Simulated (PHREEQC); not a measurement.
Consider water at 25 °C with 2 mol KCl and 0.074 mol NaHCO3 per kg of water. Closed to the air; pH follows from the charge balance.

The numbers come from PHREEQC with the Pitzer model, pitzer.dat.

### Question
Give the saturation index SI = log(IAP/K) of Nahcolite (NaHCO3), Sylvite (KCl), Halite (NaCl), Kalicinite (KHCO3), before anything precipitates. Which could form?

### Answer
Nahcolite -2.30; Sylvite -0.78; Halite -2.85; Kalicinite -1.72. All of them are undersaturated. (pH 7.77.)

In brines, pH and single-ion activities rest on the MacInnes convention.
